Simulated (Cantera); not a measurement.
A freely propagating, adiabatic, planar premixed flame of C₂H₄ : O₂ : N₂ = 1 : 4.55 : 17.1 (molar parts), unburnt at 525 K and 0.286 atm; mixture-averaged transport, grid criteria slope 0.08 and curve 0.16, no radiation.

Detailed kinetics in Cantera: GRI-Mech 3.0 (53 species, 325 reactions). GRI-Mech 3.0 was tuned for natural gas; its chemistry of ethylene as a main component is partial and can be far from experiment. Burning velocities carry a grid error of a few per cent, more on coarse grids.

Problem. What does this change do: N2 17.1 to 22 parts?

Solution. 
```tsv
quantity	before	after
laminar burning velocity	160 cm/s	109 cm/s
thermal thickness	0.954 mm	1.20 mm
peak x(O)	0.0111	0.00701
peak x(H₂)	0.00922	0.00690
peak x(CH₃)	0.000532	0.000357
peak x(H)	0.00904	0.00608
```

Problem. What does this change do: C2H4 1 to 0.78 parts?

Solution. 
```csv
quantity,before,after
laminar burning velocity,160 cm/s,107 cm/s
thermal thickness,0.954 mm,1.16 mm
peak x(O),0.0111,0.00774
peak x(H₂),0.00922,0.00530
peak x(CH₃),0.000532,0.000297
peak x(H),0.00904,0.00445
```
